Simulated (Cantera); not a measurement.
Predominance diagram of Al at 1575 K against the partial pressures of O2 and N2 (log10, bar). Source: NASA polynomial tables (part measured, part estimated), evaluated in Cantera. Candidates: Al(l), AlN(s), Al2O3(s). Only these pure phases compete in this equilibrium. 

```
log p(N2) \ log p(O2)
        columns: -27, -25.1, -23.1, -21.2, -19.3, -17.4, -15.4, -13.5, -11.6, -9.6, -7.7, -5.8, -3.9, -1.9, 0
      0  A A A A B B B B B B B B B B B
   -0.6  A A A A B B B B B B B B B B B
   -1.2  A A A A B B B B B B B B B B B
   -1.8  A A A A B B B B B B B B B B B
   -2.5  A A A A B B B B B B B B B B B
   -3.1  A A A B B B B B B B B B B B B
   -3.7  A A A B B B B B B B B B B B B
   -4.3  A A A B B B B B B B B B B B B
   -4.9  A A A B B B B B B B B B B B B
   -5.5  A A B B B B B B B B B B B B B
   -6.2  A A B B B B B B B B B B B B B
   -6.8  A A B B B B B B B B B B B B B
   -7.4  A A B B B B B B B B B B B B B
     -8  A A B B B B B B B B B B B B B
```

A: AlN(s); B: Al2O3(s).
